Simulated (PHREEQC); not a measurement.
A made-up water analysis in mg/kgw, 25 °C, pH 7.37, pe 12.3:

| constituent | mg/kgw |
|---|---|
| Na | 2060 |
| K | 153 |
| Ca | 121 |
| Mg | 71.9 |
| Cl | 2920 |
| S(6) as SO4 | 985 |
| Alkalinity as HCO3 | 196 |
| Zn | 2.39 |
| Li | 6.48 |

Valence states are taken as typed.

Equilibrium calculation in PHREEQC: ion-association model, wateq4f.dat.

Give the saturation index SI = log(IAP/K) of Zn(OH)2-e (Zn(OH)2), ZnCO3:H2O (ZnCO3:H2O), Epsomite (MgSO4:7H2O), before anything precipitates. Which could form?

Zn(OH)2-e -1.86; ZnCO3:H2O -0.43; Epsomite -3.46. All of them are undersaturated. (pH 7.37.)

The database's zinc carbonate complexes are estimates, stronger than later reviews accept.

A positive SI says that a solid can form, not how fast.
